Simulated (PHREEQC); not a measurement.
Solution (25 °C and 300 atm): 0.0065 mol H3PO4, 0.00013 mol HCl and 1.9e-05 mol H4SiO4 per kg of water. Closed to the air; pH follows from the charge balance.

Equilibrium calculation in PHREEQC: ion-association model, phreeqc.dat.

Problem. Give the saturation index SI = log(IAP/K) of Quartz (SiO2), Chalcedony (SiO2), before anything precipitates. Which could form?

Solution. Quartz -0.77; Chalcedony -1.20. All of them are undersaturated. (pH 2.38.)

Under pressure, the constants of complexes without a molar volume in the database are unreliable.
